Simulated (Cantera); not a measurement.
An adiabatic, constant-pressure homogeneous reactor starts with 11.7 % C2H4, 18.5 % O2, 69.7 % N2, equivalence ratio 1.9, at 1450 K and 1350 Torr.

Detailed kinetics in Cantera: GRI-Mech 3.0 (53 species, 325 reactions). GRI-Mech 3.0 was tuned for natural gas; its chemistry of ethylene as a main component is partial and can be far from experiment.

One state of this run: T (K) = 1651; x C2H4 = 0.0821; x O2 = 0.147; x HCO = 0.000325; x NO = 1.91e-8; x C2H2 = 0.00322; x H2O = 0.0191; x O = 0.000376. x: mole fraction; the columns are a selection and need not sum to one.

Problem. Which value of t (s) does it belong to?
(A) 0.000221
(B) 6.00e-6
(C) 0.0903
(D) 2.00e-5

Solution. D, 2.00e-5
